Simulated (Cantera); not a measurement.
**Thermal oxidation and active oxidation of silicon: Si + CO2 + H2**

Feed: 1 mol Si, 1.7 mol CO2, a varied amount of H2, equilibrated at 590000 Pa.

These are equilibrium values from Cantera (NASA tables, ideal gas, pure condensed phases), not measurements of a reactor. Candidate condensed phases: C, C6H6, C7H8, C8H18, H2O, Si, SiC, SiO2; 123 gas species. Mutual solubility and eutectic melting of coexisting phases are not modelled. The tables hold silica as quartz up to 1696 K and as liquid above; real silica turns to tridymite and cristobalite and melts near 1996 K. Kinetics and transport are ignored.

Stable condensed phases:

```
T in K \ n(H2) in mol
           7  11  18  29  47  77 120 200 320 520
   2175    A   A   A   A   A   B   B   B   B   B
   2075    A   A   A   A   A   A   A   B   B   B
   1975    C   C   A   A   A   A   A   A   B   B
   1875    C   C   C   C   A   A   A   A   A   A
   1775    D   C   C   C   C   C   A   A   A   A
   1675    D   D   D   D   C   C   A   A   A   A
   1575    D   D   D   D   A   A   A   A   A   A
   1475    D   D   D   A   A   A   A   A   A   A
   1375    D   D   A   A   A   A   A   A   A   A
   1275    D   A   A   A   A   A   A   A   A   A
   1175    D   A   A   A   A   A   A   A   A   A
   1075    A   A   A   A   A   A   A   A   A   A
    975    A   A   A   A   A   A   A   A   A   A
```

A: SiO2; B: gas only; C: SiC + SiO2; D: C + SiO2.
